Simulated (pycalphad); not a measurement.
All values are pycalphad results on the COST 507 light-alloy database (1999) (1 atm), not direct measurements. The database dates from 1999; later assessments differ in places, in temperatures and in the compounds included.

Problem. Which phases does Al-13 at.% Sn hold at 725 K, with what compositions and amounts?

Solution. fcc with 0.09 at.% Sn and liquid with 81.9 at.% Sn. The lever rule gives (13 − 0.1)/(81.9 − 0.1) = 0.16 of liquid and 0.84 of fcc.

Problem. Which phases does Al-65 at.% Sn hold at 746 K, with what compositions and amounts?

Solution. fcc with 0.10 at.% Sn and liquid with 78.6 at.% Sn. The lever rule gives (65 − 0.1)/(78.6 − 0.1) = 0.83 of liquid and 0.17 of fcc.

Problem. Which phases does Al-70 at.% Sn hold at 579 K, with what compositions and amounts?

Solution. fcc with 0.02 at.% Sn and liquid with 95.2 at.% Sn. The lever rule gives (70 − 0.0)/(95.2 − 0.0) = 0.74 of liquid and 0.26 of fcc.

Problem. Which phases does Al-9 at.% Sn hold at 558 K, with what compositions and amounts?

Solution. fcc with 0.01 at.% Sn and liquid with 96.2 at.% Sn. The lever rule gives (9 − 0.0)/(96.2 − 0.0) = 0.09 of liquid and 0.91 of fcc.
